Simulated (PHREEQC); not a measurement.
Part of a PHREEQC output (ion-association model, wateq4f.dat) (species under 1e-09 mol/kgw left out):

```
Initial solution 1.

-----------------------------Solution composition------------------------------

	Elements           Molality       Moles

	As(3)             7.000e-03   7.000e-03
	Cl                8.400e-03   8.400e-03
	S(6)              8.100e-04   8.100e-04
	Zn                8.100e-04   8.100e-04

----------------------------Description of solution----------------------------

                                       pH  =   2.132      Charge balance
                                       pe  =   4.000
                        Activity of water  =   1.000
                 Ionic strength (mol/kgw)  =   1.093e-02
                       Mass of water (kg)  =   1.000e+00
                 Total alkalinity (eq/kg)  =  -8.400e-03
                       Temperature (°C)  =  25.00
                  Electrical balance (eq)  =   2.874e-16
 Percent error, 100*(Cat-|An|)/(Cat+|An|)  =   0.00
                               Iterations  =  10
                                  Total H  = 1.110418e+02
                                  Total O  = 5.553046e+01

----------------------------Distribution of species----------------------------

                                               Log       Log       Log    mole V
   Species          Molality    Activity  Molality  Activity     Gamma  cm³/mol

   H+              8.107e-03   7.381e-03    -2.091    -2.132    -0.041      0.00
   H2O             5.551e+01   9.996e-01     1.744    -0.000     0.000     18.07
As(3)         7.000e-03
   H3AsO3          6.972e-03   6.989e-03    -2.157    -2.156     0.001     (0)
   H4AsO3+         2.845e-05   2.556e-05    -4.546    -4.592    -0.047     (0)
Cl            8.400e-03
   Cl-             8.388e-03   7.520e-03    -2.076    -2.124    -0.047     (0)
   ZnCl+           1.139e-05   1.023e-05    -4.943    -4.990    -0.047     (0)
   ZnCl2           8.033e-08   8.053e-08    -7.095    -7.094     0.001     (0)
S(6)          8.100e-04
   SO4-2           5.054e-04   3.320e-04    -3.296    -3.479    -0.182     (0)
   HSO4-           2.650e-04   2.383e-04    -3.577    -3.623    -0.046     (0)
   ZnSO4           3.923e-05   3.933e-05    -4.406    -4.405     0.001     (0)
   Zn(SO4)2-2      1.630e-07   1.061e-07    -6.788    -6.974    -0.186     (0)
Zn            8.100e-04
   Zn+2            7.591e-04   5.052e-04    -3.120    -3.297    -0.177     (0)
   ZnSO4           3.923e-05   3.933e-05    -4.406    -4.405     0.001     (0)
   ZnCl+           1.139e-05   1.023e-05    -4.943    -4.990    -0.047     (0)
   Zn(SO4)2-2      1.630e-07   1.061e-07    -6.788    -6.974    -0.186     (0)
   ZnCl2           8.033e-08   8.053e-08    -7.095    -7.094     0.001     (0)

------------------------------Saturation indices-------------------------------

  Phase               SI** log IAP   log K(298 K,   1 atm)

  Arsenolite       -2.93     -4.31   -1.38  As2O3
  As_native        -8.02    -20.55  -12.53  As
  Bianchite        -5.01     -6.78   -1.76  ZnSO4:6H2O
  Claudetite       -2.97     -4.31   -1.34  As2O3
  Goslarite        -4.82     -6.78   -1.96  ZnSO4:7H2O
  H2(g)           -12.26    -15.41   -3.15  H2
  H2O(g)           -1.51     -0.00    1.51  H2O
  O2(g)           -58.66    -61.55   -2.89  O2
  Zincite(c)      -10.17      0.97   11.14  ZnO
  Zincosite        -9.79     -6.78    3.01  ZnSO4
  Zn(OH)2-a       -11.48      0.97   12.45  Zn(OH)2
  Zn(OH)2-b       -10.78      0.97   11.75  Zn(OH)2
  Zn(OH)2-c       -11.23      0.97   12.20  Zn(OH)2
  Zn(OH)2-e       -10.53      0.97   11.50  Zn(OH)2
  Zn(OH)2-g       -10.74      0.97   11.71  Zn(OH)2
  Zn2(OH)2SO4     -13.31     -5.81    7.50  Zn2(OH)2SO4
  Zn2(OH)3Cl      -17.52     -2.32   15.20  Zn2(OH)3Cl
  Zn3O(SO4)2      -31.60    -12.58   19.02  ZnO:2ZnSO4
  Zn4(OH)6SO4     -32.27     -3.87   28.40  Zn4(OH)6SO4
  Zn5(OH)8Cl2     -42.18     -3.68   38.50  Zn5(OH)8Cl2
  ZnCl2           -14.57     -7.54    7.03  ZnCl2
  ZnMetal         -37.05    -11.30   25.76  Zn
  ZnO(a)          -10.34      0.97   11.31  ZnO
  ZnSO4:H2O        -6.21     -6.78   -0.57  ZnSO4:H2O

**For a gas, SI = log10(fugacity). Fugacity = pressure * phi / 1 atm.
  For ideal gases, phi = 1.
```

### Question
What share of the Zn does its main species hold, and what mean charge does dissolved Zn carry?

### Answer
Zn+2 holds 94 % of the Zn; over all its species the charge per Zn is 1.89.

This is a speciation only: nothing precipitates in the calculation. Rows of some solids may be left out of the saturation table. The pe isn't typed and stays at its default of 4, so the indices of metals, sulfur and redox gases mean little.
